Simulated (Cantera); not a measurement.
What does this Cantera script print?

```python
import numpy as np
import cantera as ct

gas_names = """
    C CF CF2 CF3 CF4 C2 C2F2 C2F4 C3 C4 C5 F F2
""".split()
cond_names = """
    C(gr)
""".split()


# ... load() reads the species with a 1 bar reference pressure and builds the phases ...
atoms = {
    'c-C4F8': {'C': 4, 'F': 8},
}
top_T = {'C(gr)': 4500}  # K; cautious upper limits of use, not melting points


# ... equilibrate(T, P, feed) seeds the gas with the atoms and calls Mixture.equilibrate('TP', solver="vcs", rtol=1e-11, max_steps=5000) ...
results = []
feed = {'c-C4F8': 1}  # mol
P = 1300  # Pa
for T in [2950, 3025, 3100, 3175, 3250, 3325, 3400]:
    mix = equilibrate(T, P, feed)
    results.append((T, P, feed, dict(zip(mix.species_names, mix.species_moles))))

top = {s: max(r[3][s] / sum(r[3][g] for g in gas_names) for r in results) for s in gas_names}
cols = sorted((s for s in top if top[s] > 1e-05), key=lambda s: -top[s])[:9]
seen = [c for c in cond_names if any(r[3].get(c, 0) > 1e-12 for r in results)]
print("log10 of partial pressures in bar; condensed amounts in mol")
print(f"{'T/K':>10s}" + "".join(f"{s[:9]:>10s}" for s in cols + seen))
for T, P, feed, n in results:
    ng = sum(n[g] for g in gas_names)
    print(f"{T:10.4g}" + "".join(f"{np.log10(max(n[s] / ng * P / 1e5, 1e-99)):10.3f}" for s in cols)
          + "".join(f"{n.get(c, 0):10.4g}" for c in seen))
```

Result:

```
log10 of partial pressures in bar; condensed amounts in mol
       T/K         F        CF        C3       CF2         C        C2        C5        C4       CF3     C(gr)
      2950    -1.969    -2.951    -3.741    -3.047    -4.505    -4.739    -5.546    -6.276    -5.733     2.451
      3025    -1.975    -2.890    -3.391    -3.222    -4.193    -4.382    -5.096    -5.832    -6.075      1.98
      3100    -1.997    -2.846    -3.058    -3.419    -3.895    -4.043    -4.669    -5.409    -6.445    0.8303
      3175    -2.008    -2.858    -2.926    -3.651    -3.674    -3.843    -4.569    -5.253    -6.833         0
      3250    -2.004    -2.897    -2.930    -3.885    -3.506    -3.739    -4.691    -5.277    -7.201         0
      3325    -2.002    -2.941    -2.945    -4.117    -3.348    -3.647    -4.824    -5.313    -7.563         0
      3400    -2.003    -2.988    -2.970    -4.346    -3.202    -3.566    -4.970    -5.363    -7.918         0
```

Cantera equilibrium calculation (NASA polynomials, part measured and part estimated; ideal gas, pure solids and liquids). The feed counts by its element totals alone.
